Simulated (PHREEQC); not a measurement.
PHREEQC input (Pitzer model, pitzer.dat):

```
SOLUTION 1
  temp 25
  units mol/kgw
  pH 7 charge
  C(4) 1.6
  K 3.2
END
```

Output (species under 1e-08 mol/kgw left out):

```
Initial solution 1.

-----------------------------Solution composition------------------------------

	Elements           Molality       Moles

	C(4)              1.600e+00   1.600e+00
	K                 3.200e+00   3.200e+00

----------------------------Description of solution----------------------------

                                       pH  =  12.100      Charge balance
                                       pe  =   4.000
    Specific Conductance (µS/cm,  25°C)  = 119602
                        Density (g/cm³)  =   1.16129
                               Volume (L)  =   1.05165
                        Activity of water  =   0.927
                 Ionic strength (mol/kgw)  =   4.792e+00
                       Mass of water (kg)  =   1.000e+00
                 Total alkalinity (eq/kg)  =   3.200e+00
                       Total CO2 (mol/kg)  =   1.600e+00
                       Temperature (°C)  =  25.00
                  Electrical balance (eq)  =  -4.705e-12
 Percent error, 100*(Cat-|An|)/(Cat+|An|)  =  -0.00
                               Iterations  =  16
                         Gamma iterations  =   4
                      Osmotic coefficient  =   0.87679
                         Density of water  =   0.99704
                                  Total H  = 1.110279e+02
                                  Total O  = 6.031397e+01

----------------------------Distribution of species----------------------------

                                                    MacInnes  MacInnes
                                MacInnes       Log       Log       Log    mole V
   Species          Molality    Activity  Molality  Activity     Gamma  cm³/mol

   OH-             7.757e-03   1.180e-02    -2.110    -1.928     0.182      3.15
   H2O             5.551e+01   9.269e-01     1.744    -0.033     0.000     18.07
C(4)          1.600e+00
   CO3-2           1.592e+00   2.168e-01     0.202    -0.664    -0.866      7.09
   HCO3-           7.757e-03   3.764e-03    -2.110    -2.424    -0.314     34.71
K             3.200e+00
   K+              3.200e+00   1.444e+00     0.505     0.160    -0.346     11.60

------------------------------Saturation indices-------------------------------

  Phase               SI** log IAP   log K(298 K,   1 atm)

  CO2(g)           -6.68     -8.15   -1.47  CO2
  H2O(g)           -1.54     -0.03    1.50  H2O
  Kalicinite       -2.66    -12.60   -9.94  KHCO3

**For a gas, SI = log10(fugacity). Fugacity = pressure * phi / 1 atm.
  For ideal gases, phi = 1.
```

No solid was allowed to form. Complexes and solids missing from the database can't appear. In brines, pH and single-ion activities rest on the MacInnes convention. Rows of some solids may be left out of the saturation table. The pe isn't typed and stays at its default of 4, so the indices of metals, sulfur and redox gases mean little.
